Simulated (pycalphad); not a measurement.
Source of the numbers: pycalphad with the COST 507 light-alloy database (1999); pressure 1 atm. No gas phase is included, though pure Mg would boil below 1650 K. The data set is of 1999 and partly superseded. Not assessed as a whole: an extrapolation from subsystems, which can miss ternary compounds. Kinetics are ignored, which matters at the lower temperatures.

Q: How does the equilibrium phase assembly of Mg-1.217Cu-0.06459Al-16.84Si (wt.%) change on cooling from 1650 K to 370 K?

A: 
```tsv
T (K)	phases above	phases below
1232.7	LIQUID	LIQUID + MG2SI
905.0	LIQUID + MG2SI	HCP_A3 + LIQUID + MG2SI
747.3	HCP_A3 + LIQUID + MG2SI	CUMG2 + HCP_A3 + LIQUID + MG2SI
746.9	CUMG2 + HCP_A3 + LIQUID + MG2SI	CUMG2 + HCP_A3 + LAVES_C15 + MG2SI
```
Changes were sought between steps of 40 K, so a narrower field can be missed.

Database names, with the compositions (at.%) that they take in these runs: MG2SI: Mg 67 Si 33; CUMG2: Mg 67 Cu 33; LAVES_C15: Cu 45-47 Mg 33 Al 19-22. HCP_A3 is hcp.
